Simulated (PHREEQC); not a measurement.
Part of a PHREEQC output (ion-association model, phreeqc.dat) (species under 1e-09 mol/kgw left out):

```
Initial solution 1.

-----------------------------Solution composition------------------------------

	Elements           Molality       Moles

	C(4)              1.700e-04   1.700e-04
	F                 1.600e-03   1.600e-03
	N(-3)             1.700e-04   1.700e-04
	P                 5.600e-05   5.600e-05

----------------------------Description of solution----------------------------

                                       pH  =   3.173      Charge balance
                                       pe  =   4.000
    Specific Conductance (µS/cm,  25°C)  = 293
                        Density (g/cm³)  =   0.99707
                               Volume (L)  =   1.00299
                        Activity of water  =   1.000
                 Ionic strength (mol/kgw)  =   8.623e-04
                       Mass of water (kg)  =   1.000e+00
                 Total alkalinity (eq/kg)  =  -1.486e-03
                       Total CO2 (mol/kg)  =   1.700e-04
                       Temperature (°C)  =  25.00
                  Electrical balance (eq)  =   1.522e-16
 Percent error, 100*(Cat-|An|)/(Cat+|An|)  =   0.00
                               Iterations  =   8
                                  Total H  = 1.110147e+02
                                  Total O  = 5.550678e+01

----------------------------Distribution of species----------------------------

                                               Log       Log       Log    mole V
   Species          Molality    Activity  Molality  Activity     Gamma  cm³/mol

   H+              6.923e-04   6.707e-04    -3.160    -3.173    -0.014      0.00
   H2O             5.551e+01   1.000e+00     1.744    -0.000     0.000     18.07
C(4)          1.700e-04
   CO2             1.699e-04   1.699e-04    -3.770    -3.770     0.000     34.43
   HCO3-           1.164e-07   1.127e-07    -6.934    -6.948    -0.014     24.68
F             1.600e-03
   F-              8.086e-04   7.821e-04    -3.092    -3.107    -0.014     -1.32
   HF              7.865e-04   7.867e-04    -3.104    -3.104     0.000     12.50
   HF2-            2.440e-06   2.361e-06    -5.613    -5.627    -0.014     22.06
N(-3)         1.700e-04
   NH4+            1.700e-04   1.644e-04    -3.770    -3.784    -0.015     17.96
P             5.600e-05
   H2PO4-          5.111e-05   4.946e-05    -4.291    -4.306    -0.014     33.21
   H3PO4           4.883e-06   4.884e-06    -5.311    -5.311     0.000     47.41
   HPO4-2          5.223e-09   4.579e-09    -8.282    -8.339    -0.057      6.70

------------------------------Saturation indices-------------------------------

  Phase               SI** log IAP   log K(298 K,   1 atm)

  CO2(g)           -2.30     -3.77   -1.47  CO2
  H2(g)           -14.40    -17.50   -3.10  H2
  H2O(g)           -1.50     -0.00    1.50  H2O
  NH3(g)          -11.65     -9.85    1.80  NH3
  O2(g)           -54.49    -57.39   -2.89  O2

**For a gas, SI = log10(fugacity). Fugacity = pressure * phi / 1 atm.
  For ideal gases, phi = 1.
```

Task: What share of the F does its main species hold, and what mean charge does dissolved F carry?

Result: F- holds 51 % of the F; over all its species the charge per F is -0.51.

No solid was allowed to form. Complexes and solids missing from the database can't appear. Rows of some solids may be left out of the saturation table. The pe isn't typed and stays at its default of 4, so the indices of metals, sulfur and redox gases mean little.
